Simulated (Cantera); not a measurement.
Input (Python, Cantera) and output of one run.

```python
import numpy as np
import cantera as ct

gas_names = """
    C CCL CCL2 CCL3 CCL4 CH CHCL CHCL3 CH2 CH2CL2 CH3 CH3CL CH4 C2 C2CL2 C2CL4 C2CL6 C2H C2HCL
    C2H2,acetylene C2H2,vinylidene C2H3,vinyl C2H4 C2H5 C2H6 C3 C3H3,propargyl C3H4,allene C3H4,propyne
    C3H4,cyclo- C3H5,allyl C3H6,propylene C3H6,cyclo- C3H7,n-propyl C3H7,i-propyl C3H8 C4 C4H2
    C4H4,1,3-cyclo- C4H6,butadiene C4H6,2-butyne C4H6,cyclo- C4H8,1-butene C4H8,cis2-buten
    C4H8,tr2-butene C4H8,isobutene C4H8,cyclo- C4H9,n-butyl C4H9,i-butyl C4H9,s-butyl C4H9,t-butyl
    C4H10,isobutane C4H10,n-butane C5 C5H6,1,3cyclo- C5H8,cyclo- C5H10,1-pentene C5H10,cyclo-
    C5H11,pentyl C5H11,t-pentyl C5H12,n-pentane C5H12,i-pentane CH3C(CH3)2CH3 C6H2 C6H5,phenyl C6H6
    C6H10,cyclo- C6H12,1-hexene C6H12,cyclo- C6H13,n-hexyl C7H7,benzyl C7H8 C7H14,1-heptene
    C7H15,n-heptyl C7H16,n-heptane C8H8,styrene C8H10,ethylbenz C8H16,1-octene C8H17,n-octyl
    C8H18,isooctane C8H18,n-octane C9H19,n-nonyl C10H8,naphthale C10H21,n-decyl C12H9,o-bipheny
    C12H10,bipheny CL CL2 H HCL H2 Ti TiCL TiCL2 TiCL3 TiCL4
""".split()
cond_names = """
    C(gr) C6H6(L) C7H8(L) C8H18(L),n-octa Ti(a) Ti(b) Ti(L) TiC(s) TiC(L) TiCL2(s) TiCL3(s) TiCL4(L)
""".split()


def load(file, names, dense=False):
    # The tables refer to 1 bar. Condensed volumes are neglected.
    table = {s.name: s for s in ct.Species.list_from_file(file)}
    out = []
    for n in names:
        d = dict(table[n].input_data)
        d["thermo"] = dict(d["thermo"], **{"reference-pressure": 1e5})
        if dense:
            d["equation-of-state"] = {"model": "constant-volume", "density": "1e6 g/cm^3"}
        out.append(ct.Species.from_dict(d))
    return out


gas = ct.Solution(thermo="ideal-gas", species=load("nasa_gas.yaml", gas_names))
cond = {s.name: ct.Solution(thermo="fixed-stoichiometry", species=[s], name=s.name)
        for s in load("nasa_condensed.yaml", cond_names, dense=True)}
atoms = {
    'TiCl4': {'Ti': 1, 'CL': 4},
    'CH4': {'C': 1, 'H': 4},
}
top_T = {'C(gr)': 4500, 'TiCL2(s)': 1300, 'TiCL3(s)': 1000}  # K; cautious upper limits of use, not melting points


def equilibrate(T, P, feed):
    n = {}
    for name, mol in feed.items():
        for a, k in atoms[name].items():
            n[a] = n.get(a, 0.0) + k * mol
    gas.TPX = T, P, n
    mass = sum(n.values()) * gas.mean_molecular_weight
    gas.equilibrate("TP")
    valid = [c for c in cond.values() if c.min_temp <= T <= top_T.get(c.name, c.max_temp)]
    mix = ct.Mixture([(gas, mass / gas.mean_molecular_weight)] + [(c, 0.0) for c in valid])
    mix.T, mix.P = T, P
    mix.equilibrate("TP", solver="vcs", rtol=1e-11, max_steps=5000)
    return mix


results = []
feed = {'TiCl4': 1, 'CH4': 1.4}  # mol
P = 84000  # Pa
for T in [1675, 1750, 1825, 1900, 1975, 2050, 2125, 2200]:
    mix = equilibrate(T, P, feed)
    results.append((T, P, feed, dict(zip(mix.species_names, mix.species_moles))))

top = {s: max(r[3][s] / sum(r[3][g] for g in gas_names) for r in results) for s in gas_names}
cols = sorted((s for s in top if top[s] > 0.0001), key=lambda s: -top[s])[:5]
seen = [c for c in cond_names if any(r[3].get(c, 0) > 1e-12 for r in results)]
print("log10 of partial pressures in bar; condensed amounts in mol")
print(f"{'T/K':>10s}" + "".join(f"{s[:9]:>10s}" for s in cols + seen))
for T, P, feed, n in results:
    ng = sum(n[g] for g in gas_names)
    print(f"{T:10.4g}" + "".join(f"{np.log10(max(n[s] / ng * P / 1e5, 1e-99)):10.3f}" for s in cols)
          + "".join(f"{n.get(c, 0):10.4g}" for c in seen))
```

Output:

```
log10 of partial pressures in bar; condensed amounts in mol
       T/K       HCL        H2     TiCL3     TiCL4     TiCL2     C(gr)    TiC(s)
      1675    -0.401    -0.475    -1.217    -1.340    -3.523    0.9586    0.4405
      1750    -0.374    -0.498    -1.198    -1.449    -3.273    0.9254    0.4737
      1825    -0.353    -0.519    -1.190    -1.561    -3.050    0.8951    0.5038
      1900    -0.335    -0.538    -1.190    -1.673    -2.849    0.8676     0.531
      1975    -0.321    -0.556    -1.196    -1.785    -2.669    0.8426    0.5552
      2050    -0.309    -0.571    -1.208    -1.896    -2.506    0.8201    0.5766
      2125    -0.300    -0.585    -1.224    -2.006    -2.358    0.7997    0.5954
      2200    -0.293    -0.598    -1.244    -2.116    -2.224    0.7811    0.6115
```

Method: chemical equilibrium by Gibbs-energy minimisation in Cantera with the NASA 1993 tables (ideal gas, pure condensed phases). The tables' values for TiCl2 are old estimates; treat these amounts as uncertain. TiC: taken at fixed stoichiometry.
